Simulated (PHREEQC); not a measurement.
PHREEQC input (ion-association model, phreeqc.dat):

```
SOLUTION 1
  temp 25
  units mol/kgw
  pH 7 charge
  Cl 0.4
  Cu(2) 0.2
  S(6) 0.0025
  B 0.01
END
```

Output (species under 1e-10 mol/kgw left out):

```
Initial solution 1.

-----------------------------Solution composition------------------------------

	Elements           Molality       Moles

	B                 1.000e-02   1.000e-02
	Cl                4.000e-01   4.000e-01
	Cu(2)             2.000e-01   2.000e-01
	S(6)              2.500e-03   2.500e-03

----------------------------Description of solution----------------------------

                                       pH  =   2.427      Charge balance
                                       pe  =   4.000
    Specific Conductance (µS/cm,  25°C)  = 29254
                        Density (g/cm³)  =   1.02143
                               Volume (L)  =   1.00620
                        Activity of water  =   0.990
                 Ionic strength (mol/kgw)  =   5.184e-01
                       Mass of water (kg)  =   1.000e+00
                 Total alkalinity (eq/kg)  =  -5.000e-03
                       Temperature (°C)  =  25.00
                  Electrical balance (eq)  =   3.710e-13
 Percent error, 100*(Cat-|An|)/(Cat+|An|)  =   0.00
                               Iterations  =  10
                                  Total H  = 1.110474e+02
                                  Total O  = 5.554622e+01

----------------------------Distribution of species----------------------------

                                               Log       Log       Log    mole V
   Species          Molality    Activity  Molality  Activity     Gamma  cm³/mol

   H+              4.901e-03   3.741e-03    -2.310    -2.427    -0.117      0.00
   H2O             5.551e+01   9.903e-01     1.744    -0.004     0.000     18.07
B             1.000e-02
   H3BO3           1.000e-02   1.127e-02    -2.000    -1.948     0.052     39.23
   H2BO3-          2.361e-09   1.733e-09    -8.627    -8.761    -0.134     (0)
Cl            4.000e-01
   Cl-             3.570e-01   2.312e-01    -0.447    -0.636    -0.189     18.70
   CuCl+           3.758e-02   2.434e-02    -1.425    -1.614    -0.189      1.66
   CuCl2           2.682e-03   3.021e-03    -2.572    -2.520     0.052     31.02
   CuCl3-          3.827e-06   2.478e-06    -5.417    -5.606    -0.189     (0)
   CuCl4-2         1.352e-08   2.872e-09    -7.869    -8.542    -0.673     (0)
Cu(2)         2.000e-01
   Cu+2            1.583e-01   3.911e-02    -0.800    -1.408    -0.607    -25.42
   CuCl+           3.758e-02   2.434e-02    -1.425    -1.614    -0.189      1.66
   CuCl2           2.682e-03   3.021e-03    -2.572    -2.520     0.052     31.02
   CuSO4           1.415e-03   1.594e-03    -2.849    -2.797     0.052     13.09
   CuCl3-          3.827e-06   2.478e-06    -5.417    -5.606    -0.189     (0)
   CuOH+           1.599e-07   1.035e-07    -6.796    -6.985    -0.189     (0)
   Cu2(OH)2+2      1.614e-08   4.692e-09    -7.792    -8.329    -0.537     (0)
   CuCl4-2         1.352e-08   2.872e-09    -7.869    -8.542    -0.673     (0)
S(6)          2.500e-03
   CuSO4           1.415e-03   1.594e-03    -2.849    -2.797     0.052     13.09
   SO4-2           9.862e-04   1.996e-04    -3.006    -3.700    -0.694     17.11
   HSO4-           9.888e-05   7.260e-05    -4.005    -4.139    -0.134     40.88

------------------------------Saturation indices-------------------------------

  Phase               SI** log IAP   log K(298 K,   1 atm)

  H2(g)           -12.90    -16.00   -3.10  H2
  H2O(g)           -1.51     -0.00    1.50  H2O
  O2(g)           -57.49    -60.38   -2.89  O2

**For a gas, SI = log10(fugacity). Fugacity = pressure * phi / 1 atm.
  For ideal gases, phi = 1.
```

Precipitation was switched off in this run. Rows of some solids may be left out of the saturation table. The pe isn't typed and stays at its default of 4, so the indices of metals, sulfur and redox gases mean little. The printed conductance leaves out ions that have no diffusion coefficient in the database.
